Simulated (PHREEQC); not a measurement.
Make-up at 10 °C: 0.0064 mol/kgw H2SO4, 0.00059 mol/kgw CaCl2 and 0.052 mol/kgw CuCl2. Closed to the air; pH follows from the charge balance.

Model: ion-association model, wateq4f.dat, run in PHREEQC.

Task: Give the saturation index SI = log(IAP/K) of Gypsum (CaSO4:2H2O), Chalcanthite (CuSO4:5H2O), Tenorite (CuO), before anything precipitates. Which could form?

Result: Gypsum -2.16; Chalcanthite -2.12; Tenorite -5.96. All of them are undersaturated. (pH 2.01.)

Constants without temperature data keep their 25 °C values here.
